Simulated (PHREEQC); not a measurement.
# Acid mine or pickling water

Model water analysis in mmol/kgw, 80 °C, pH 3.08, pe 12.9:

```csv
constituent,mmol/kgw
Na,64.8
K,2.84
Ca,6.39
Mg,5.69
Cl,29.3
S(6),34.3
Zn,2.08
```

Valence states are taken as typed.

Model: ion-association model, phreeqc.dat, run in PHREEQC.

**Question.** Give the saturation index SI = log(IAP/K) of Halite (NaCl), Sylvite (KCl), Gypsum (CaSO4:2H2O), before anything precipitates. Which could form?

**Answer.** Halite -4.60; Sylvite -5.52; Gypsum -0.28. All of them are undersaturated. (pH 3.08.)

Constants without temperature data keep their 25 °C values here.

A positive SI says that a solid can form, not how fast.
